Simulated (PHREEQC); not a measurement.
PHREEQC input (ion-association model, phreeqc.dat):

```
SOLUTION 1
  temp 25
  units mol/kgw
  pH 7 charge
  Cl 0.244
  Na 0.072
  Mn(2) 0.016
  Li 0.14
END
```

Output:

```
Initial solution 1.

-----------------------------Solution composition------------------------------

	Elements           Molality       Moles

	Cl                2.440e-01   2.440e-01
	Li                1.400e-01   1.400e-01
	Mn(2)             1.600e-02   1.600e-02
	Na                7.200e-02   7.200e-02

----------------------------Description of solution----------------------------

                                       pH  =   6.468      Charge balance
                                       pe  =   4.000
    Specific Conductance (µS/cm,  25°C)  = 21813
                        Density (g/cm³)  =   1.00512
                               Volume (L)  =   1.00700
                        Activity of water  =   0.992
                 Ionic strength (mol/kgw)  =   2.524e-01
                       Mass of water (kg)  =   1.000e+00
                 Total alkalinity (eq/kg)  =  -8.363e-19
                       Temperature (°C)  =  25.00
                  Electrical balance (eq)  =   2.745e-14
 Percent error, 100*(Cat-|An|)/(Cat+|An|)  =   0.00
                               Iterations  =   4
                                  Total H  = 1.110124e+02
                                  Total O  = 5.550622e+01

----------------------------Distribution of species----------------------------

                                               Log       Log       Log    mole V
   Species          Molality    Activity  Molality  Activity     Gamma  cm³/mol

   H+              4.313e-07   3.401e-07    -6.365    -6.468    -0.103      0.00
   OH-             4.291e-08   2.952e-08    -7.367    -7.530    -0.162     -3.39
   H2O             5.551e+01   9.920e-01     1.744    -0.003     0.000     18.07
Cl            2.440e-01
   Cl-             2.401e-01   1.676e-01    -0.620    -0.776    -0.156     18.51
   MnCl+           3.538e-03   2.561e-03    -2.451    -2.592    -0.140     -2.86
   MnCl2           1.768e-04   1.874e-04    -3.752    -3.727     0.025     85.89
   MnCl3-          1.196e-05   8.653e-06    -4.922    -5.063    -0.140     44.43
H(0)          1.546e-24
   H2              7.728e-25   8.190e-25   -24.112   -24.087     0.025     28.61
Li            1.400e-01
   Li+             1.400e-01   1.041e-01    -0.854    -0.983    -0.129     -0.98
Mn(2)         1.600e-02
   Mn+2            1.227e-02   3.750e-03    -1.911    -2.426    -0.515    -17.32
   MnCl+           3.538e-03   2.561e-03    -2.451    -2.592    -0.140     -2.86
   MnCl2           1.768e-04   1.874e-04    -3.752    -3.727     0.025     85.89
   MnCl3-          1.196e-05   8.653e-06    -4.922    -5.063    -0.140     44.43
   MnOH+           3.884e-07   2.811e-07    -6.411    -6.551    -0.140     (0)
   Mn(OH)3-        2.037e-18   1.474e-18   -17.691   -17.831    -0.140     (0)
Na            7.200e-02
   Na+             7.200e-02   5.308e-02    -1.143    -1.275    -0.132     -0.87
   NaOH            1.478e-19   1.567e-19   -18.830   -18.805     0.025     (0)
O(0)          0.000e+00
   O2              0.000e+00   0.000e+00   -44.239   -44.214     0.025     30.40

------------------------------Saturation indices-------------------------------

  Phase               SI** log IAP   log K(298 K,   1 atm)

  H2(g)           -20.99    -24.09   -3.10  H2
  H2O(g)           -1.51     -0.00    1.50  H2O
  Halite           -3.62     -2.05    1.57  NaCl
  Hausmannite      -8.58     52.45   61.03  Mn3O4
  Manganite        -4.37     20.97   25.34  MnOOH
  O2(g)           -41.32    -44.21   -2.89  O2
  Pyrochroite      -4.70     10.50   15.20  Mn(OH)2
  Pyrolusite       -9.94     31.44   41.38  MnO2:H2O

**For a gas, SI = log10(fugacity). Fugacity = pressure * phi / 1 atm.
  For ideal gases, phi = 1.
```

Precipitation was switched off in this run. Rows of some solids may be left out of the saturation table. The pe isn't typed and stays at its default of 4, so the indices of metals, sulfur and redox gases mean little.
